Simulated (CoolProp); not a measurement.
A single-stage vapour-compression cycle with the fluid: evaporating at 209.15 K (dew point), condensing at 232.15 K (bubble point), superheat 0 K, subcooling 0 K, compressor efficiency 0.8, no pressure losses. The same conditions are run with several fluids, on thermodynamics alone (safety and materials aside).

Model: reference Helmholtz-energy equation of state of each fluid (C3F8 (R218): Lemmon 2006; R1123: Akasaka 2020; ethane: Bücker 2006; R13: Platzer 1990; ethylene: Smukala 2000; ammonia: Gao 2020), in CoolProp. The equations of Platzer and Polt are older, rougher fits.

```tsv
fluid	cooling COP	pressure ratio	discharge temperature (K)	refrigerating effect (kJ/kg)	volumetric capacity (kJ/m³)
C3F8 (R218)	6.46	___	___	92.8	250
R1123	6.61	2.96	254.0	198	___
ethane	6.47	2.33	254.6	392	2370
R13	6.45	___	247.9	118	1810
ethylene	___	___	258.7	352	4210
ammonia	6.40	4.07	___	1350	223
```

What belongs in the gaps?


- C3F8 (R218), pressure ratio: 3.42
- C3F8 (R218), discharge temperature (K): 232.8
- R1123, volumetric capacity (kJ/m³): 845
- R13, pressure ratio: 2.47
- ethylene, cooling COP: 6.20
- ethylene, pressure ratio: 2.16
- ammonia, discharge temperature (K): 312.5
